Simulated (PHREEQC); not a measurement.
Consider water at 20 °C with 0.0004 mol NaAsO2 and 0.025 mol NaHCO3 per kg of water. Closed to the air; pH follows from the charge balance.

Equilibrium calculation in PHREEQC: ion-association model, wateq4f.dat.

Task: Give the saturation index SI = log(IAP/K) of Nahcolite (NaHCO3), Natron (Na2CO3:10H2O), Arsenolite (As2O3), before anything precipitates. Which could form?

Result: Nahcolite -2.75; Natron -5.45; Arsenolite -5.47. All of them are undersaturated. (pH 8.44.)
